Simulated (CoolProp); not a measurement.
A simple Rankine cycle with R1234ze(Z): condensing at 301.15 K, boiler at 2.14 MPa, turbine inlet 436 K, turbine efficiency 0.8, pump efficiency 0.6, no recuperator. Each further row changes one setting.

The numbers come from the reference Helmholtz-energy equation of state, Akasaka 2019 in CoolProp.

```
case                             thermal efficiency (%)  net work (kJ/kg)  heat in (kJ/kg)  turbine exit temperature (K)  volume ratio over the turbine
-------------------------------  ----------------------  ----------------  ---------------  ----------------------------  -----------------------------
as stated                                          14.7              45.4              308                         363.7                           11.4
condensing temperature 293.15 K                    16.0              50.8              318                         357.1                           14.9
boiler pressure 1.5 MPa                            13.1              41.6              319                         378.2                           7.60
turbine efficiency 0.7                             12.8              39.4              308                         369.9                           11.7
```
